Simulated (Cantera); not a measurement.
Feed: 1 mol C2H6, a varied amount of O2, 0.53 mol N2, held at 2425 K and 1 atm.

Cantera equilibrium calculation (NASA polynomials, part measured and part estimated; ideal gas, pure solids and liquids). Candidate condensed phases: C, C6H6, C7H8, C8H18, H2O; 136 gas species. Rates play no part.

Q: Which condensed phases are stable at each of these points (n(O2) (mol)): 0.014, 0.023, 0.037, 0.06, 0.097, 0.16, 0.26, 0.41, 0.67, 1.1, 1.8?

A: 
| n(O2) (mol) | condensed phases | C condensed (%) |
|---|---|---|
| 0.014 | C(graphite) | 92.4 |
| 0.023 | C(graphite) | 91.5 |
| 0.037 | C(graphite) | 90.1 |
| 0.06 | C(graphite) | 87.8 |
| 0.097 | C(graphite) | 84.1 |
| 0.16 | C(graphite) | 77.8 |
| 0.26 | C(graphite) | 67.8 |
| 0.41 | C(graphite) | 52.8 |
| 0.67 | C(graphite) | 26.8 |
| 1.1 | gas only | 0.0 |
| 1.8 | gas only | 0.0 |

From 0.014 mol O2 to 0.67 mol O2 the condensed part is C(graphite). From 1.1 mol O2 to 1.8 mol O2 nothing is condensed.
